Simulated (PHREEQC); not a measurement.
PHREEQC input (ion-association model, phreeqc.dat):

```
SOLUTION 1
  temp 20
  units mol/kgw
  pH 7 charge
  P 0.1
  C(4) 0.00042
  Na 0.00084
END
```

Output (species under 1e-08 mol/kgw left out):

```
Initial solution 1.

-----------------------------Solution composition------------------------------

	Elements           Molality       Moles

	C(4)              4.200e-04   4.200e-04
	Na                8.400e-04   8.400e-04
	P                 1.000e-01   1.000e-01

----------------------------Description of solution----------------------------

                                       pH  =   1.640      Charge balance
                                       pe  =   4.000
    Specific Conductance (µS/cm,  20°C)  = 7985
                        Density (g/cm³)  =   1.00366
                               Volume (L)  =   1.00616
                        Activity of water  =   0.998
                 Ionic strength (mol/kgw)  =   2.688e-02
                       Mass of water (kg)  =   1.000e+00
                 Total alkalinity (eq/kg)  =  -9.916e-02
                       Total CO2 (mol/kg)  =   4.200e-04
                       Temperature (°C)  =  20.00
                  Electrical balance (eq)  =  -2.767e-11
 Percent error, 100*(Cat-|An|)/(Cat+|An|)  =  -0.00
                               Iterations  =  12
                                  Total H  = 1.113116e+02
                                  Total O  = 5.590706e+01

----------------------------Distribution of species----------------------------

                                               Log       Log       Log    mole V
   Species          Molality    Activity  Molality  Activity     Gamma  cm³/mol

   H+              2.604e-02   2.290e-02    -1.584    -1.640    -0.056      0.00
   H2O             5.551e+01   9.978e-01     1.744    -0.001     0.000     18.05
C(4)          4.200e-04
   CO2             4.200e-04   4.226e-04    -3.377    -3.374     0.003     34.19
Na            8.400e-04
   Na+             8.400e-04   7.219e-04    -3.076    -3.142    -0.066     -1.57
P             1.000e-01
   H3PO4           7.312e-02   7.357e-02    -1.136    -1.133     0.003     47.12
   H2PO4-          2.688e-02   2.319e-02    -1.571    -1.635    -0.064     33.47
   HPO4-2          1.116e-07   6.110e-08    -6.953    -7.214    -0.261      7.33

------------------------------Saturation indices-------------------------------

  Phase               SI** log IAP   log K(293 K,   1 atm)

  CO2(g)           -1.97     -3.37   -1.41  CO2
  H2(g)           -11.32    -14.41   -3.09  H2
  H2O(g)           -1.63     -0.00    1.63  H2O
  O2(g)           -62.35    -65.21   -2.85  O2

**For a gas, SI = log10(fugacity). Fugacity = pressure * phi / 1 atm.
  For ideal gases, phi = 1.
```

This is a speciation only: nothing precipitates in the calculation. Rows of some solids may be left out of the saturation table. The pe isn't typed and stays at its default of 4, so the indices of metals, sulfur and redox gases mean little.
